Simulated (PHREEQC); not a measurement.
Part of a PHREEQC output (ion-association model, phreeqc.dat) (species under 1e-09 mol/kgw left out):

```
Initial solution 1.

-----------------------------Solution composition------------------------------

	Elements           Molality       Moles

	Cl                7.300e-04   7.300e-04
	F                 4.044e-02   4.044e-02
	Na                1.100e-03   1.100e-03
	Si                5.700e-05   5.700e-05

----------------------------Description of solution----------------------------

                                       pH  =   2.378      Charge balance
                                       pe  =   4.000
    Specific Conductance (µS/cm,  45°C)  = 2701
                        Density (g/cm³)  =   0.99059
                               Volume (L)  =   1.01037
                        Activity of water  =   0.999
                 Ionic strength (mol/kgw)  =   5.664e-03
                       Mass of water (kg)  =   1.000e+00
                 Total alkalinity (eq/kg)  =  -4.007e-02
                       Temperature (°C)  =  45.00
                  Electrical balance (eq)  =   6.980e-18
 Percent error, 100*(Cat-|An|)/(Cat+|An|)  =   0.00
                               Iterations  =  10
                                  Total H  = 1.110523e+02
                                  Total O  = 5.550622e+01

----------------------------Distribution of species----------------------------

                                               Log       Log       Log    mole V
   Species          Molality    Activity  Molality  Activity     Gamma  cm³/mol

   H+              4.509e-03   4.184e-03    -2.346    -2.378    -0.033      0.00
   H2O             5.551e+01   9.992e-01     1.744    -0.000     0.000     18.19
Cl            7.300e-04
   Cl-             7.300e-04   6.713e-04    -3.137    -3.173    -0.036     18.33
F             4.044e-02
   HF              3.472e-02   3.476e-02    -1.459    -1.459     0.001     13.21
   F-              4.147e-03   3.812e-03    -2.382    -2.419    -0.037     -1.36
   HF2-            6.160e-04   5.668e-04    -3.210    -3.247    -0.036     22.63
   SiF6-2          5.700e-05   4.114e-05    -4.244    -4.386    -0.142     43.32
   NaF             2.215e-06   2.218e-06    -5.655    -5.654     0.001      7.85
Na            1.100e-03
   Na+             1.098e-03   1.011e-03    -2.959    -2.995    -0.036     -0.61
   NaF             2.215e-06   2.218e-06    -5.655    -5.654     0.001      7.85
Si            5.700e-05
   SiF6-2          5.700e-05   4.114e-05    -4.244    -4.386    -0.142     43.32

------------------------------Saturation indices-------------------------------

  Phase               SI** log IAP   log K(318 K,   1 atm)

  Chalcedony       -6.46     -9.79   -3.33  SiO2
  H2(g)           -12.86    -15.99   -3.13  H2
  H2O(g)           -1.03     -0.00    1.03  H2O
  Halite           -7.75     -6.17    1.59  NaCl
  O2(g)           -51.35    -54.36   -3.01  O2
  Quartz           -6.09     -9.79   -3.70  SiO2
  SiO2(a)          -7.23     -9.79   -2.56  SiO2

**For a gas, SI = log10(fugacity). Fugacity = pressure * phi / 1 atm.
  For ideal gases, phi = 1.
```

Task: What share of the F does its main species hold, and what mean charge does dissolved F carry?

Result: HF holds 86 % of the F; over all its species the charge per F is -0.12.

This is a speciation only: nothing precipitates in the calculation. Complexes and solids missing from the database can't appear. Constants without temperature data keep their 25 °C values here. SiF6-2 is the database's only silicon fluoride. Rows of some solids may be left out of the saturation table. The pe isn't typed and stays at its default of 4, so the indices of metals, sulfur and redox gases mean little. The printed conductance leaves out ions that have no diffusion coefficient in the database. Solids whose constants lack an enthalpy keep their 25 °C log K in the table.
